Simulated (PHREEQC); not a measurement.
Model water analysis in mg/L, 30 °C, pH 6.73, pe 12.7:

```json
[
 {"constituent": "Na", "mg/L": "2060"},
 {"constituent": "K", "mg/L": "21"},
 {"constituent": "Ca", "mg/L": "437"},
 {"constituent": "Mg", "mg/L": "29.1"},
 {"constituent": "Cl", "mg/L": "3520"},
 {"constituent": "S(6) as SO4", "mg/L": "874"},
 {"constituent": "Alkalinity as HCO3", "mg/L": "1.1"},
 {"constituent": "Li", "mg/L": "6.11"},
 {"constituent": "Si as SiO2", "mg/L": "1.09"},
 {"constituent": "Ba", "mg/L": "1.77"},
 {"constituent": "Sr", "mg/L": "278"},
 {"constituent": "Zn", "mg/L": "0.866"},
 {"constituent": "Pb", "mg/L": "23.4"}
]
```

Valence states are taken as typed.

The numbers come from PHREEQC with the ion-association model, phreeqc.dat.

```
Item                         Result
--------------------  -------------
ionic strength        0.136 mol/kgw
specific conductance    13000 µS/cm
density                 1.001 g/cm³
charge-balance error          1.9 %
```

```
species  molality  activity   log γ
-------  --------  --------  ------
Cl-        0.0999    0.0742  -0.129
Na+        0.0893    0.0684  -0.116
Ca+2      0.00970   0.00345  -0.449
SO4-2     0.00626   0.00209  -0.477
Sr+2      0.00278  0.000995  -0.446
CaSO4     0.00129   0.00133   0.014
Mg+2      0.00100  0.000375  -0.427
NaSO4-   0.000961  0.000739  -0.114
Li+      0.000879  0.000683  -0.110
K+       0.000533  0.000394  -0.131
SrSO4    0.000416  0.000429   0.014
```

No solid was allowed to form. The solution is supersaturated, for example in Barite, Celestite, so a real one may precipitate; this is no full list.
